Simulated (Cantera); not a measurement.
Source: NASA polynomial tables (part measured, part estimated), evaluated in Cantera. Values are per mole of reaction as written; species without (g) are pure solids or liquids, kept so even where they would boil at 1 bar.

Al + NF3(g) = AlN + 3 F(g)

```tsv
T (K)	ΔH° (kJ)	ΔS° (J/K)	ΔG° (kJ)	log10 K
1423	46.5	207.9	-249.4	9.15
1523	46.3	207.8	-270.2	9.27
1623	46.0	207.6	-290.9	9.36
1723	45.8	207.5	-311.7	9.45
1823	45.5	207.3	-332.4	9.52
1923	45.1	207.1	-353.1	9.59
2023	[?]	[?]	[?]	[?]
2123	[?]	[?]	[?]	[?]
2223	43.9	206.5	-415.2	9.76
```

Task: Fill in the missing entries.

Result: 
- 2023, ΔH° (kJ): 44.7
- 2023, ΔS° (J/K): 206.9
- 2023, ΔG° (kJ): -373.8
- 2023, log10 K: 9.65
- 2123, ΔH° (kJ): 44.3
- 2123, ΔS° (J/K): 206.7
- 2123, ΔG° (kJ): -394.5
- 2123, log10 K: 9.71
